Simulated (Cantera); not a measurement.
Predominance diagram of Fe at 750 K against the partial pressures of O₂ and SO₂ (log10, bar). Source: NASA polynomial tables (part measured, part estimated), evaluated in Cantera. Candidates: Fe(α), FeO(s), FeS(s), FeSO₄(s), FeS₂(s), Fe₂O₃(s), Fe₂(SO₄)₃(s), Fe₃O₄(s). Only these pure phases compete in this equilibrium. FeO, FeS: taken at fixed stoichiometry.

```
log p(SO₂) \ log p(O₂)
        columns: -27, -25.4, -23.8, -22.2, -20.6, -19.1, -17.5, -15.9, -14.3, -12.7, -11.1, -9.5, -7.9, -6.4, -4.8, -3.2, -1.6, 0
      0  A A A A B C D D E E E F F F F F A A
     -2  A A A B C C D D D D D D D F F F F F
     -4  A A B C C C D D D D D D D D D F F F
     -6  A B C C C C D D D D D D D D D D D D
     -8  B G C C C C D D D D D D D D D D D D
    -10  G C C C C C D D D D D D D D D D D D
    -12  C C C C C C D D D D D D D D D D D D
    -14  C C C C C C D D D D D D D D D D D D
    -16  C C C C C C D D D D D D D D D D D D
    -18  C C C C C C D D D D D D D D D D D D
    -20  C C C C C C D D D D D D D D D D D D
    -22  C C C C C C D D D D D D D D D D D D
    -24  C C C C C C D D D D D D D D D D D D
    -26  C C C C C C D D D D D D D D D D D D
```

A: out of reach (another gas would pass 10 bar, or a non-metal would condense); B: FeS₂(s); C: Fe₃O₄(s); D: Fe₂O₃(s); E: FeSO₄(s); F: Fe₂(SO₄)₃(s); G: FeS(s).
